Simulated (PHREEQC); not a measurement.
0.31 g of hydrous ferric oxide (600 m²/g; 0.2 weak and 0.005 strong sites per Fe, Dzombak-Morel constants, diffuse double layer) in 1 kg of water with 0.1 mol/kgw of an inert sodium salt and 1.5e-06 mol/kgw CdCl2 and 1.5e-05 mol/kgw ZnCl2, at 25 °C; the pH is set by adding NaOH or the inert anion's acid. Oxygen alone is held at its pressure in air (log pO2 = -0.68). The system is closed to CO2. Precipitation was switched off in this run.

All values are PHREEQC results (ion-association model, wateq4f.dat), not measurements.

```csv
pH,Cd sorbed (%),Zn sorbed (%),surface charge σ (C/m²),surface potential ψ (mV)
3,0.0,0.0,0.363,153
3.5,0.0,0.0,…,151
4,0.0,0.0,…,146
4.5,0.1,…,0.273,138
5,0.6,2.1,…,126
5.5,3.8,12.6,…,…
6,17.2,43.5,…,94
6.5,47.1,77.2,0.075,75
7,81.8,94.6,0.047,54
7.5,96.9,99.2,0.024,31
8,99.6,99.9,…,7
8.5,99.9,100.0,-0.012,-17
9,100.0,100.0,-0.032,-40
```

### Question
Some entries are withheld; supply them.

### Answer

- 3.5, surface charge σ (C/m²): 0.350
- 4, surface charge σ (C/m²): 0.321
- 4.5, Zn sorbed (%): 0.3
- 5, surface charge σ (C/m²): 0.215
- 5.5, surface charge σ (C/m²): 0.159
- 5.5, surface potential ψ (mV): 111
- 6, surface charge σ (C/m²): 0.112
- 8, surface charge σ (C/m²): 0.005

The oxide is taken as insoluble; below pH 4 it would dissolve.
